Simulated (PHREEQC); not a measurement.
PHREEQC input (Pitzer model, pitzer.dat):

```
SOLUTION 1
  temp 25
  units mol/kgw
  pH 7 charge
  Na 1.12
  C(4) 0.12
END
```

Output:

```
Initial solution 1.

-----------------------------Solution composition------------------------------

	Elements           Molality       Moles

	C(4)              1.200e-01   1.200e-01
	Na                1.120e+00   1.120e+00

----------------------------Description of solution----------------------------

                                       pH  =  13.785      Charge balance
                                       pe  =   4.000
    Specific Conductance (µS/cm,  25°C)  = 144989
                        Density (g/cm³)  =   1.04650
                               Volume (L)  =   1.00136
                        Activity of water  =   0.966
                 Ionic strength (mol/kgw)  =   1.240e+00
                       Mass of water (kg)  =   1.000e+00
                 Total alkalinity (eq/kg)  =   1.120e+00
                       Total CO2 (mol/kg)  =   1.200e-01
                       Temperature (°C)  =  25.00
                  Electrical balance (eq)  =  -5.193e-10
 Percent error, 100*(Cat-|An|)/(Cat+|An|)  =  -0.00
                               Iterations  =  16
                         Gamma iterations  =   4
                      Osmotic coefficient  =   0.91789
                         Density of water  =   0.99704
                                  Total H  = 1.118925e+02
                                  Total O  = 5.674623e+01

----------------------------Distribution of species----------------------------

                                                    MacInnes  MacInnes
                                MacInnes       Log       Log       Log    mole V
   Species          Molality    Activity  Molality  Activity     Gamma  cm³/mol

   OH-             8.800e-01   5.961e-01    -0.056    -0.225    -0.169     -1.74
   H+              3.524e-14   1.639e-14   -13.453   -13.785    -0.332      0.00
   H2O             5.551e+01   9.656e-01     1.744    -0.015     0.000     18.07
C(4)          1.200e-01
   CO3-2           1.200e-01   1.339e-02    -0.921    -1.873    -0.952      1.03
   HCO3-           8.759e-06   4.794e-06    -5.058    -5.319    -0.262     27.82
   CO2             1.477e-13   1.787e-13   -12.831   -12.748     0.083     34.43
Na            1.120e+00
   Na+             1.120e+00   6.954e-01     0.049    -0.158    -0.207     -0.18

------------------------------Saturation indices-------------------------------

  Phase               SI** log IAP   log K(298 K,   1 atm)

  CO2(g)          -11.28    -12.75   -1.47  CO2
  H2O(g)           -1.52     -0.02    1.50  H2O
  Nahcolite        -5.07    -15.82  -10.74  NaHCO3
  Natron           -1.52     -2.34   -0.82  Na2CO3:10H2O
  Trona            -6.65    -18.04  -11.38  Na3H(CO3)2:2H2O

**For a gas, SI = log10(fugacity). Fugacity = pressure * phi / 1 atm.
  For ideal gases, phi = 1.
```

This is a speciation only: nothing precipitates in the calculation. Species that the database lacks are ignored. In brines, pH and single-ion activities rest on the MacInnes convention. Rows of some solids may be left out of the saturation table. The pe isn't typed and stays at its default of 4, so the indices of metals, sulfur and redox gases mean little.
